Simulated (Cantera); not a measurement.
Input (Python, Cantera) and output of one run.

```python
import numpy as np
import cantera as ct

gas_names = [...]  # 109 gases of nasa_gas.yaml made of C, Cl, H, Si
cond_names = """
    C(gr) C6H6(L) C7H8(L) C8H18(L),n-octa Si(cr) Si(L) SiC(b)
""".split()


# ... load() reads the species with a 1 bar reference pressure and builds the phases ...
atoms = {
    'SiHCl3': {'Si': 1, 'H': 1, 'CL': 3},
    'CH4': {'C': 1, 'H': 4},
    'H2': {'H': 2},
    'C3H8': {'C': 3, 'H': 8},
}
top_T = {'C(gr)': 4500, 'SiC(b)': 3050}  # K; cautious upper limits of use, not melting points


# ... equilibrate(T, P, feed) seeds the gas with the atoms and calls Mixture.equilibrate('TP', solver="gibbs", rtol=1e-10, max_steps=50000) ...
results = []
P = 1333.22  # Pa
for T in [1000, 1150, 1300, 1450, 1600, 1750, 1900, 2050, 2200]:
    for m in [180, 290, 390, 500, 600, 710, 810, 920, 1000, 1100, 1200, 1300, 1400]:
        feed = {'SiHCl3': 1, 'CH4': 0.069, 'H2': m, 'C3H8': 0.23}  # mol
        mix = equilibrate(T, P, feed)
        results.append((T, P, feed, dict(zip(mix.species_names, mix.species_moles))))

for T, P, feed, n in results:
    print(f"{T:7g} {feed['H2']:10.4g}  " + (" + ".join(c for c in cond_names if n.get(c, 0) > 1e-12) or "gas only"))
```

Result:

```
   1000        180  SiC(b)
   1000        290  Si(cr) + SiC(b)
   1000        390  Si(cr) + SiC(b)
   1000        500  Si(cr) + SiC(b)
   1000        600  Si(cr) + SiC(b)
   1000        710  Si(cr) + SiC(b)
   1000        810  Si(cr) + SiC(b)
   1000        920  Si(cr) + SiC(b)
   1000       1000  Si(cr) + SiC(b)
   1000       1100  Si(cr) + SiC(b)
   1000       1200  Si(cr) + SiC(b)
   1000       1300  Si(cr) + SiC(b)
   1000       1400  Si(cr) + SiC(b)
   1150        180  Si(cr) + SiC(b)
   1150        290  Si(cr) + SiC(b)
   1150        390  Si(cr) + SiC(b)
   1150        500  Si(cr) + SiC(b)
   1150        600  Si(cr) + SiC(b)
   1150        710  Si(cr) + SiC(b)
   1150        810  Si(cr) + SiC(b)
   1150        920  Si(cr) + SiC(b)
   1150       1000  Si(cr) + SiC(b)
   1150       1100  Si(cr) + SiC(b)
   1150       1200  Si(cr) + SiC(b)
   1150       1300  Si(cr) + SiC(b)
   1150       1400  Si(cr) + SiC(b)
   1300        180  Si(cr) + SiC(b)
   1300        290  Si(cr) + SiC(b)
   1300        390  Si(cr) + SiC(b)
   1300        500  Si(cr) + SiC(b)
   1300        600  Si(cr) + SiC(b)
   1300        710  Si(cr) + SiC(b)
   1300        810  Si(cr) + SiC(b)
   1300        920  Si(cr) + SiC(b)
   1300       1000  Si(cr) + SiC(b)
   1300       1100  Si(cr) + SiC(b)
   1300       1200  Si(cr) + SiC(b)
   1300       1300  Si(cr) + SiC(b)
   1300       1400  Si(cr) + SiC(b)
   1450        180  Si(cr) + SiC(b)
   1450        290  Si(cr) + SiC(b)
   1450        390  Si(cr) + SiC(b)
   1450        500  Si(cr) + SiC(b)
   1450        600  Si(cr) + SiC(b)
   1450        710  Si(cr) + SiC(b)
   1450        810  Si(cr) + SiC(b)
   1450        920  Si(cr) + SiC(b)
   1450       1000  Si(cr) + SiC(b)
   1450       1100  Si(cr) + SiC(b)
   1450       1200  Si(cr) + SiC(b)
   1450       1300  Si(cr) + SiC(b)
   1450       1400  Si(cr) + SiC(b)
   1600        180  Si(cr) + SiC(b)
   1600        290  Si(cr) + SiC(b)
   1600        390  Si(cr) + SiC(b)
   1600        500  Si(cr) + SiC(b)
   1600        600  Si(cr) + SiC(b)
   1600        710  Si(cr) + SiC(b)
   1600        810  Si(cr) + SiC(b)
   1600        920  Si(cr) + SiC(b)
   1600       1000  Si(cr) + SiC(b)
   1600       1100  Si(cr) + SiC(b)
   1600       1200  Si(cr) + SiC(b)
   1600       1300  Si(cr) + SiC(b)
   1600       1400  Si(cr) + SiC(b)
   1750        180  Si(L) + SiC(b)
   1750        290  Si(L) + SiC(b)
   1750        390  Si(L) + SiC(b)
   1750        500  Si(L) + SiC(b)
   1750        600  Si(L) + SiC(b)
   1750        710  Si(L) + SiC(b)
   1750        810  Si(L) + SiC(b)
   1750        920  Si(L) + SiC(b)
   1750       1000  Si(L) + SiC(b)
   1750       1100  Si(L) + SiC(b)
   1750       1200  Si(L) + SiC(b)
   1750       1300  Si(L) + SiC(b)
   1750       1400  Si(L) + SiC(b)
   1900        180  SiC(b)
   1900        290  SiC(b)
   1900        390  SiC(b)
   1900        500  SiC(b)
   1900        600  SiC(b)
   1900        710  SiC(b)
   1900        810  SiC(b)
   1900        920  SiC(b)
   1900       1000  SiC(b)
   1900       1100  SiC(b)
   1900       1200  SiC(b)
   1900       1300  SiC(b)
   1900       1400  SiC(b)
   2050        180  SiC(b)
   2050        290  SiC(b)
   2050        390  SiC(b)
   2050        500  SiC(b)
   2050        600  SiC(b)
   2050        710  SiC(b)
   2050        810  SiC(b)
   2050        920  SiC(b)
   2050       1000  SiC(b)
   2050       1100  SiC(b)
   2050       1200  gas only
   2050       1300  gas only
   2050       1400  gas only
   2200        180  SiC(b)
   2200        290  gas only
   2200        390  gas only
   2200        500  gas only
   2200        600  gas only
   2200        710  gas only
   2200        810  gas only
   2200        920  gas only
   2200       1000  gas only
   2200       1100  gas only
   2200       1200  gas only
   2200       1300  gas only
   2200       1400  gas only
```

Method: chemical equilibrium by Gibbs-energy minimisation in Cantera with the NASA 1993 tables (ideal gas, pure condensed phases). Mutual solubility and eutectic melting of coexisting phases are not modelled. The tables' values for SiCl3 are old estimates.
